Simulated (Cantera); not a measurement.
An adiabatic, constant-pressure homogeneous reactor starts with C2H4 : O2 : N2 = 1 : 5.66 : 67.9 (molar parts), at 1625 K and 3380 Torr. Integrator tolerance rtol = 1e-08.

Model: GRI-Mech 3.0 (53 species, 325 reactions), integrated in Cantera. GRI-Mech 3.0 was tuned for natural gas; its chemistry of ethylene as a main component is partial and can be far from experiment.

```json
[
 {"quantity": "time of steepest temperature rise", "before": "12.9 µs", "after": "30.0 µs"},
 {"quantity": "temperature at 6.00 s", "before": "2093 K", "after": "1931 K"},
 {"quantity": "equilibrium temperature", "before": "2093 K", "after": "1930 K"},
 {"quantity": "x(C2H4) at 6.00 s", "before": "<1e-12 (gas-phase equilibrium <1e-12)", "after": "<1e-12 (gas-phase equilibrium <1e-12)"},
 {"quantity": "x(O2) at 6.00 s", "before": "0.0334 (gas-phase equilibrium 0.0334)", "after": "0.0345 (gas-phase equilibrium 0.0342)"},
 {"quantity": "x(O) at 6.00 s", "before": "0.000115 (gas-phase equilibrium 0.000115)", "after": "3.41e-5 (gas-phase equilibrium 3.37e-5)"},
 {"quantity": "x(C2H6) at 6.00 s", "before": "<1e-12 (gas-phase equilibrium <1e-12)", "after": "<1e-12 (gas-phase equilibrium <1e-12)"},
 {"quantity": "x(CH2O) at 6.00 s", "before": "<1e-12 (gas-phase equilibrium <1e-12)", "after": "<1e-12 (gas-phase equilibrium <1e-12)"},
 {"quantity": "x(N2O) at 6.00 s", "before": "5.35e-7 (gas-phase equilibrium 5.35e-7)", "after": "3.53e-7 (gas-phase equilibrium 3.52e-7)"}
]
```

Problem. Which change was made?
A) C2H4 1 to 2.8 parts
B) initial temperature 1625 to 1450 K
C) constant volume in place of constant pressure
D) initial temperature 1625 to 1348 K

Solution. B, initial temperature 1625 to 1450 K
